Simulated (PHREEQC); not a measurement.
## Nickel, zinc or cadmium bath

Consider water at 25 °C with 0.0025 mol NiCl2, 0.18 mol KCl and 0.0014 mol MnSO4 per kg of water. Closed to the air; pH follows from the charge balance.

Computed with PHREEQC (ion-association model, wateq4f.dat).

Question: Give the saturation index SI = log(IAP/K) of Morenosite (NiSO4:7H2O), Pyrochroite (Mn(OH)2), Ni(OH)2 (Ni(OH)2), before anything precipitates. Which could form?

Answer: Morenosite -4.38; Pyrochroite -5.70; Ni(OH)2 -1.05. All of them are undersaturated. (pH 6.47.)

A positive SI says that a solid can form, not how fast.
